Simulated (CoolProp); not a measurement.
n-dodecane at 298.15 K and 0.377 MPa flows at 1.2 m/s in a round tube of 20 mm bore and 45 µm roughness, fully developed (64/Re and Nu = 3.66 if laminar; Colebrook and Gnielinski if turbulent). Each further row changes one setting.

Model: reference Helmholtz-energy equation of state, Lemmon 2004, in CoolProp. It is a short technical equation, of lower accuracy than the large ones.

```csv
case,Reynolds number,Darcy friction factor,pressure drop (Pa/m),heat-transfer coefficient (W/(m² K)),mass flow (kg/h)
as stated,13100,0.0324,870,1120,1010
velocity 2.4 m/s,26300,0.0291,3120,2200,2020
diameter 40 mm,26300,0.0268,360,1050,4050
```

Viscosity comes from a separate model (Huber 2004). Thermal conductivity comes from a separate model (Huber 2004).
